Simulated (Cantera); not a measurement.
# Adiabatic ignition

An adiabatic, constant-volume homogeneous reactor starts with 6.33 % C2H4, 25.3 % O2, 68.4 % N2, equivalence ratio 0.75, at 1150 K and 10.0 bar.

Cantera simulation using GRI-Mech 3.0 (53 species, 325 reactions); the numbers are that mechanism's predictions, not measurements. GRI-Mech 3.0 was tuned for natural gas; its chemistry of ethylene as a main component is partial and can be far from experiment. Above 3000 K some thermodynamic fits are extrapolated.

```tsv
t (s)	T (K)	P (bar)	x C2H4	x O2	x C2H	x NO	x CO2	x C2H2
1.00e-6	1150	10.0	0.0633	0.253	<1e-12	<1e-12	<1e-12	2.78e-10
2.56e-6	1150	10.0	0.0633	0.253	<1e-12	<1e-12	<1e-12	7.12e-10
6.54e-6	1150	10.0	0.0633	0.253	<1e-12	<1e-12	<1e-12	1.82e-9
1.67e-5	1150	10.0	0.0633	0.253	<1e-12	<1e-12	<1e-12	4.65e-9
4.28e-5	1150	10.0	0.0633	0.253	<1e-12	<1e-12	<1e-12	1.19e-8
0.000109	1150	10.0	0.0633	0.253	<1e-12	<1e-12	<1e-12	3.04e-8
0.000280	1150	10.0	0.0633	0.253	<1e-12	<1e-12	<1e-12	7.78e-8
0.000715	1150	10.00	0.0633	0.253	<1e-12	<1e-12	<1e-12	1.99e-7
0.00183	1150	10.00	0.0633	0.253	<1e-12	<1e-12	5.80e-12	5.12e-7
0.00468	3113	27.9	<1e-12	0.0593	<1e-12	0.0264	0.0885	<1e-12
0.0120	3113	27.9	<1e-12	0.0593	<1e-12	0.0264	0.0885	<1e-12
0.0306	3113	27.9	<1e-12	0.0593	<1e-12	0.0264	0.0885	<1e-12
0.0782	3113	27.9	<1e-12	0.0593	<1e-12	0.0264	0.0885	<1e-12
0.200	3113	27.9	<1e-12	0.0593	<1e-12	0.0264	0.0885	<1e-12
```
x: mole fraction; the columns are a selection and need not sum to one.

```
Property                                                          Result
---------------------------------  -------------------------------------
time of steepest temperature rise                                2.66 ms
temperature at 0.200 s                                            3113 K
equilibrium temperature                                           3113 K
x(C2H4) at 0.200 s                 <1e-12 (gas-phase equilibrium <1e-12)
x(O2) at 0.200 s                   0.0593 (gas-phase equilibrium 0.0593)
x(C2H) at 0.200 s                  <1e-12 (gas-phase equilibrium <1e-12)
```
